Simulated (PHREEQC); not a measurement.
H2SO4 is added in steps, without added water, to 1 kg of water holding 46 mmol/kgw HF, 1.9 mmol/kgw CsF, 0.017 mmol/kgw H4SiO4 and 0.32 mmol/kgw H3PO4, at 25 °C. O2 is buffered at 0.21 atm. The system is closed to CO2. The run lets SiO2(a) precipitate or redissolve, and no other solid.

Base run: PHREEQC, ion-association model, wateq4f.dat. Each further column changes one thing. The table gives HSO4- (mol/kgw).

```
H2SO4 added (mol)      base  HF from 0.046 to 0.0506 mol/kgw  HF left out  H4SiO4 replaced by Na2SiF6 at the same molality  no solid may form
-----------------  --------  -------------------------------  -----------  -----------------------------------------------  -----------------
0                         0                                0            0                                                0                  0
0.0007875          0.000214                         0.000221      4.63e-5                                         0.000213           0.000214
0.001575           0.000461                         0.000473     0.000188                                         0.000460           0.000461
0.002363           0.000741                         0.000758     0.000412                                         0.000740           0.000741
0.00315             0.00105                          0.00107     0.000697                                          0.00105            0.00105
0.003938            0.00139                          0.00141      0.00103                                          0.00139            0.00139
0.004725            0.00176                          0.00178      0.00139                                          0.00176            0.00176
0.005513            0.00215                          0.00217      0.00179                                          0.00214            0.00215
0.0063              0.00256                          0.00258      0.00221                                          0.00255            0.00256
```

wateq4f.dat counts part of the HF as a dimer, H2F2, which phreeqc.dat doesn't know; its constant is uncertain. H3PO4, which wateq4f.dat lacks, is added to it with the constant of phreeqc.dat. SiF6-2 is the database's only silicon fluoride. Solids allowed in the column 'H4SiO4 replaced by Na2SiF6 at the same molality': SiO2(a), Mirabilite.
